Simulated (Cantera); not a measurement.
Feed: 1 mol CH3SiCl3, 0.072 mol HCl, a varied amount of H2, equilibrated at 1600 Pa.

Method: chemical equilibrium by Gibbs-energy minimisation in Cantera with the NASA 1993 tables (ideal gas, pure condensed phases). Candidate condensed phases: C, C6H6, C7H8, C8H18, Si, SiC; 109 gas species. The feed counts by its element totals alone. The tables' values for SiCl3 are old estimates. Equilibrium is a limit: real reactors are often held back by kinetics, nucleation or transport.

Stable condensed phases, one row left out:

```
T in K \ n(H2) in mol
          45  70  96 120 150 170 200 220 250 280
   2498    A   A   A   A   A   A   A   A   A   A
   2348    B   A   A   A   A   A   A   A   A   A
   2198    C   C   C   C   C   C   C   C   C   A
   2048    C   C   C   C   C   C   C   C   C   C
   1898    C   C   C   C   C   C   C   C   C   C
   1598    D   C   C   C   C   C   C   C   C   C
   1448    D   C   C   C   C   C   C   C   C   C
   1298    C   C   C   C   C   C   C   C   C   C
```

A: gas only; B: C; C: SiC; D: C + SiC.

Question: Give the row for 1748 K.

Answer: 45: C + SiC; 70: SiC; 96: SiC; 120: SiC; 150: SiC; 170: SiC; 200: SiC; 220: SiC; 250: SiC; 280: SiC.
